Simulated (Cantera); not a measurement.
Cantera run, input and output.

```python
import numpy as np
import cantera as ct

gas = ct.Solution("gri30.yaml")
gas.TPX = 1375, 2500000, {'CH4': 1, 'C2H6': 0.28, 'O2': 3.27, 'N2': 12.3, 'CO2': 0.022}
reactor = ct.IdealGasConstPressureReactor(gas, energy="on", clone=False)
net = ct.ReactorNet([reactor])
net.rtol, net.atol = 1e-08, 1e-16
show = ['CH4', 'C2H6', 'O2', 'CH2CO', 'NO', 'H2O2', 'O']
times = np.geomspace(4e-06, 0.4, 15)

steps = ct.SolutionArray(gas, extra=["t"])
rows = []
print(f"{'t/s':>10s}{'T/K':>9s}{'P/Pa':>11s}" + "".join(f"{s:>11s}" for s in show))
for t in times:
    while net.time < t:
        t_next = net.step()
        steps.append(gas.state, t=t_next)
    rows.append([np.interp(t, steps.t, y) for y in (steps.T, steps.P, *steps(*show).X.T)])
    print(f"{t:10.3e}{rows[-1][0]:9.1f}{rows[-1][1]:11.4g}" + "".join(f"{x:11.3e}" for x in rows[-1][2:]))
rate = np.gradient(steps.T, steps.t)
print("integrator steps:", len(steps.t))
if steps.T.max() > steps.T[0] + 200:
    print(f"time of steepest temperature rise: {steps.t[rate.argmax()]:.4e} s")
gas.TPX = 1375, 2500000, {'CH4': 1, 'C2H6': 0.28, 'O2': 3.27, 'N2': 12.3, 'CO2': 0.022}
gas.equilibrate("HP")
print(f"equilibrium (HP): T = {gas.T:.1f} K  " + "  ".join(f"{s} {gas[s].X[0]:.3e}" for s in show))
```

Output:

```
       t/s      T/K       P/Pa        CH4       C2H6         O2      CH2CO         NO       H2O2          O
 4.000e-06   1374.9    2.5e+06  5.927e-02  1.658e-02  1.938e-01  4.131e-10  7.696e-16  3.316e-07  9.534e-09
 9.103e-06   1375.0    2.5e+06  5.925e-02  1.652e-02  1.937e-01  1.441e-08  7.291e-15  2.933e-06  2.851e-08
 2.072e-05   1377.4    2.5e+06  5.886e-02  1.604e-02  1.931e-01  1.230e-06  2.369e-13  3.010e-05  1.555e-07
 4.715e-05   1531.7    2.5e+06  4.399e-02  5.463e-03  1.680e-01  9.346e-04  3.030e-10  1.981e-04  8.871e-06
 1.073e-04   2859.0    2.5e+06  1.010e-14  1.000e-27  2.317e-02  2.159e-16  3.727e-03  1.601e-06  2.088e-03
 2.442e-04   2849.8    2.5e+06  1.090e-14  1.138e-27  2.101e-02  2.236e-16  8.742e-03  1.504e-06  1.920e-03
 5.558e-04   2845.2    2.5e+06  1.134e-14  1.217e-27  1.996e-02  2.277e-16  1.120e-02  1.455e-06  1.839e-03
 1.265e-03   2844.8    2.5e+06  1.138e-14  1.225e-27  1.986e-02  2.281e-16  1.142e-02  1.451e-06  1.831e-03
 2.879e-03   2844.8    2.5e+06  1.138e-14  1.225e-27  1.986e-02  2.281e-16  1.142e-02  1.451e-06  1.831e-03
 6.552e-03   2844.8    2.5e+06  1.138e-14  1.225e-27  1.986e-02  2.281e-16  1.142e-02  1.451e-06  1.831e-03
 1.491e-02   2844.8    2.5e+06  1.138e-14  1.225e-27  1.986e-02  2.281e-16  1.142e-02  1.451e-06  1.831e-03
 3.393e-02   2844.8    2.5e+06  1.138e-14  1.225e-27  1.986e-02  2.281e-16  1.142e-02  1.451e-06  1.831e-03
 7.723e-02   2844.8    2.5e+06  1.138e-14  1.225e-27  1.986e-02  2.281e-16  1.142e-02  1.451e-06  1.831e-03
 1.758e-01   2844.8    2.5e+06  1.138e-14  1.225e-27  1.986e-02  2.281e-16  1.142e-02  1.451e-06  1.831e-03
 4.000e-01   2844.8    2.5e+06  1.138e-14  1.225e-27  1.986e-02  2.281e-16  1.142e-02  1.451e-06  1.831e-03
integrator steps: 1957
time of steepest temperature rise: 5.2105e-05 s
equilibrium (HP): T = 2844.8 K  CH4 1.448e-14  C2H6 1.797e-27  O2 1.986e-02  CH2CO 2.585e-16  NO 1.142e-02  H2O2 1.451e-06  O 1.831e-03
```

Computed with Cantera and GRI-Mech 3.0 (53 species, 325 reactions). The pressure lies above the range GRI-Mech 3.0 was tuned for (to about 10 atm).
